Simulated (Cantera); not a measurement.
Input (Python, Cantera):

```python
import numpy as np
import cantera as ct

gas = ct.Solution("gri30.yaml")
gas.TPX = 523, 1000000, {'C2H4': 1, 'O2': 4.41, 'N2': 16.6}
flame = ct.FreeFlame(gas, width=0.008)
flame.set_refine_criteria(ratio=3, slope=0.08, curve=0.16)
flame.transport_model = "mixture-averaged"
flame.solve(loglevel=0, auto=True)
z, T = flame.grid, flame.T
thick = (T[-1] - T[0]) / np.gradient(T, z).max()
show = ['C2H4', 'O2', 'CO2', 'OH', 'C2H', 'CH2O']
print(f"laminar burning velocity  {flame.velocity[0] * 100:.3f} cm/s")
print(f"burnt temperature         {T[-1]:.1f} K")
print(f"thermal thickness         {thick * 1e3:.4f} mm")
print(f"grid points               {len(z)}")
z0 = z[flame.heat_release_rate.argmax()]
print(f"{'z/mm':>9s}{'T/K':>9s}{'u/(m/s)':>9s}" + "".join(f"{s:>11s}" for s in show))
rows = []
for k in (-3, -2, -1.5, -1, -0.5, -0.25, 0, 0.25, 0.5, 1, 2, 4, 8):
    zz = z0 + k * thick
    rows.append([k * thick, np.interp(zz, z, T), np.interp(zz, z, flame.velocity),
                 *(np.interp(zz, z, flame.X[gas.species_index(s)]) for s in show)])
    print(f"{rows[-1][0] * 1e3:9.3f}{rows[-1][1]:9.1f}{rows[-1][2]:9.3f}" + "".join(f"{x:11.3e}" for x in rows[-1][3:]))
```

It prints:

```
laminar burning velocity  58.525 cm/s
burnt temperature         2143.1 K
thermal thickness         0.0504 mm
grid points               131
     z/mm      T/K  u/(m/s)       C2H4         O2        CO2         OH        C2H       CH2O
   -0.151    523.6    0.586  4.542e-02  2.003e-01  1.811e-06  7.076e-13  2.085e-25  3.047e-07
   -0.101    525.9    0.589  4.537e-02  2.000e-01  1.187e-05  1.486e-11  1.686e-23  1.951e-06
   -0.076    534.7    0.599  4.522e-02  1.993e-01  6.556e-05  3.238e-10  2.623e-21  1.039e-05
   -0.050    587.5    0.660  4.407e-02  1.951e-01  5.665e-04  2.159e-08  6.834e-18  8.465e-05
   -0.025    883.4    1.002  3.472e-02  1.703e-01  5.466e-03  6.567e-06  2.521e-12  6.969e-04
   -0.013   1236.0    1.412  2.008e-02  1.388e-01  1.439e-02  1.488e-04  3.132e-09  1.170e-03
    0.000   1604.5    1.843  4.651e-03  1.043e-01  2.953e-02  1.044e-03  1.685e-07  5.439e-04
    0.013   1804.5    2.068  2.875e-04  8.468e-02  4.617e-02  2.732e-03  1.712e-07  7.653e-05
    0.025   1899.9    2.166  8.903e-06  7.630e-02  5.939e-02  3.775e-03  1.667e-08  5.623e-06
    0.050   2004.3    2.267  8.284e-09  6.930e-02  7.449e-02  4.138e-03  4.809e-11  3.055e-08
    0.101   2087.0    2.347  1.546e-13  6.517e-02  8.458e-02  3.385e-03  5.673e-15  2.325e-11
    0.201   2127.9    2.387  5.037e-19  6.368e-02  8.878e-02  2.260e-03  2.403e-18  1.843e-12
    0.403   2141.2    2.399  1.221e-23  6.329e-02  9.006e-02  1.672e-03  1.069e-20  3.895e-13
```

Cantera simulation using GRI-Mech 3.0 (53 species, 325 reactions); the numbers are that mechanism's predictions, not measurements. GRI-Mech 3.0 was tuned for natural gas; its chemistry of ethylene as a main component is partial and can be far from experiment. Burning velocities carry a grid error of a few per cent, more on coarse grids.
